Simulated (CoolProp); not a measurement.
A single-stage vapour-compression cycle with the fluid: evaporating at 288.15 K (dew point), condensing at 323.15 K (bubble point), superheat 10 K, subcooling 0 K, compressor efficiency 0.7, no pressure losses. The same conditions are run with several fluids, on thermodynamics alone (safety and materials aside).

The numbers come from the reference Helmholtz-energy equation of state of each fluid (R124: de Vries 1995; R1224YDZ: Akasaka 2023; R142b: Lemmon 2006; R1234ze(Z): Akasaka 2019; R114: Platzer 1990; R141b: Lemmon 2006) in CoolProp. The equations of Platzer and Polt are older, rougher fits.

```
fluid       cooling COP  pressure ratio  discharge temperature (K)  refrigerating effect (kJ/kg)  volumetric capacity (kJ/m³)
----------  -----------  --------------  -------------------------  ----------------------------  ---------------------------
R124               4.80            2.79                      338.5                           120                         1980
R1224YDZ           4.96            3.24                      337.2                           136                          870
R142b              4.95            2.78                      344.3                           171                         1820
R1234ze(Z)         5.02            3.16                      343.8                           175                         1050
R114               4.86            2.91                      332.8                           104                         1150
R141b              5.17            3.42                      349.0                           198                          509
```
